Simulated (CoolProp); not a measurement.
A single-stage vapour-compression cycle with the fluid: evaporating at 255.15 K (dew point), condensing at 309.15 K (bubble point), superheat 2 K, subcooling 5 K, compressor efficiency 0.8, no pressure losses. The same conditions are run with several fluids, on thermodynamics alone (safety and materials aside).

Model: reference Helmholtz-energy equation of state of each fluid (R236FA: Pan 2012; isopentane: Lemmon 2006; CF3OCH3 (HFE-143m): Akasaka 2012; R134a: Tillner-Roth 1994; CH3F (R41): Lemmon 2006; isobutene: Lemmon 2005), in CoolProp.

```tsv
fluid	cooling COP	pressure ratio	discharge temperature (K)	refrigerating effect (kJ/kg)	volumetric capacity (kJ/m³)
R236FA	2.97	8.02	311.0	110	387
isopentane	3.16	8.97	314.5	272	138
CF3OCH3 (HFE-143m)	3.00	6.09	322.3	143	911
R134a	3.02	6.31	328.1	146	1070
CH3F (R41)	2.45	4.06	368.6	250	5980
isobutene	3.15	6.51	323.8	292	511
```
